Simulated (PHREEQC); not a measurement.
Part of a PHREEQC output (ion-association model, wateq4f.dat) (species under 1e-09 mol/kgw left out):

```
Initial solution 1.

-----------------------------Solution composition------------------------------

	Elements           Molality       Moles

	Ca                1.500e-04   1.500e-04
	Cl                3.000e-04   3.000e-04
	Mn(2)             2.800e-01   2.800e-01
	S(6)              2.811e-01   2.811e-01

----------------------------Description of solution----------------------------

                                       pH  =   3.383      Charge balance
                                       pe  =   4.000
                        Activity of water  =   0.993
                 Ionic strength (mol/kgw)  =   5.519e-01
                       Mass of water (kg)  =   1.000e+00
                 Total alkalinity (eq/kg)  =  -2.200e-03
                       Temperature (°C)  =  25.00
                  Electrical balance (eq)  =  -5.610e-12
 Percent error, 100*(Cat-|An|)/(Cat+|An|)  =  -0.00
                               Iterations  =  22
                                  Total H  = 1.110146e+02
                                  Total O  = 5.663062e+01

----------------------------Distribution of species----------------------------

                                               Log       Log       Log    mole V
   Species          Molality    Activity  Molality  Activity     Gamma  cm³/mol

   H+              5.445e-04   4.144e-04    -3.264    -3.383    -0.119      0.00
   H2O             5.551e+01   9.929e-01     1.744    -0.003     0.000     18.07
Ca            1.500e-04
   CaSO4           8.225e-05   9.340e-05    -4.085    -4.030     0.055     (0)
   Ca+2            6.744e-05   1.727e-05    -4.171    -4.763    -0.592     (0)
   CaHSO4+         3.080e-07   2.268e-07    -6.511    -6.644    -0.133     (0)
Cl            3.000e-04
   Cl-             2.658e-04   1.692e-04    -3.575    -3.771    -0.196     (0)
   MnCl+           3.418e-05   2.307e-05    -4.466    -4.637    -0.171     (0)
   MnCl2           1.501e-09   1.705e-09    -8.824    -8.768     0.055     (0)
Mn(2)         2.800e-01
   MnSO4           1.420e-01   1.613e-01    -0.848    -0.792     0.055     (0)
   Mn+2            1.379e-01   3.347e-02    -0.860    -1.475    -0.615     (0)
   MnCl+           3.418e-05   2.307e-05    -4.466    -4.637    -0.171     (0)
   MnOH+           3.053e-09   2.061e-09    -8.515    -8.686    -0.171     (0)
   MnCl2           1.501e-09   1.705e-09    -8.824    -8.768     0.055     (0)
S(6)          2.811e-01
   MnSO4           1.420e-01   1.613e-01    -0.848    -0.792     0.055     (0)
   SO4-2           1.373e-01   2.710e-02    -0.862    -1.567    -0.705     (0)
   HSO4-           1.655e-03   1.092e-03    -2.781    -2.962    -0.181     (0)
   CaSO4           8.225e-05   9.340e-05    -4.085    -4.030     0.055     (0)
   CaHSO4+         3.080e-07   2.268e-07    -6.511    -6.644    -0.133     (0)

------------------------------Saturation indices-------------------------------

  Phase               SI** log IAP   log K(298 K,   1 atm)

  Birnessite      -23.55     20.05   43.60  MnO2
  Gypsum           -1.75     -6.34   -4.58  CaSO4:2H2O
  H2(g)           -14.77    -17.92   -3.15  H2
  H2O(g)           -1.51     -0.00    1.51  H2O
  Hausmannite     -30.41     30.62   61.03  Mn3O4
  Manganite       -12.67     12.67   25.34  MnOOH
  MnCl2:4H2O      -11.74     -9.03    2.71  MnCl2:4H2O
  MnSO4            -5.71     -3.04    2.67  MnSO4
  Nsutite         -22.52     20.05   42.56  MnO2
  O2(g)           -53.66    -56.56   -2.89  O2
  Portlandite     -20.80      2.00   22.80  Ca(OH)2
  Pyrochroite      -9.92      5.28   15.20  Mn(OH)2
  Pyrolusite      -21.33     20.05   41.38  MnO2

**For a gas, SI = log10(fugacity). Fugacity = pressure * phi / 1 atm.
  For ideal gases, phi = 1.
```

Task: What share of the Cl does its main species hold, and what mean charge does dissolved Cl carry?

Result: Cl- holds 89 % of the Cl; over all its species the charge per Cl is -0.77.

No solid was allowed to form. Species that the database lacks are ignored. Rows of some solids may be left out of the saturation table. The pe isn't typed and stays at its default of 4, so the indices of metals, sulfur and redox gases mean little.
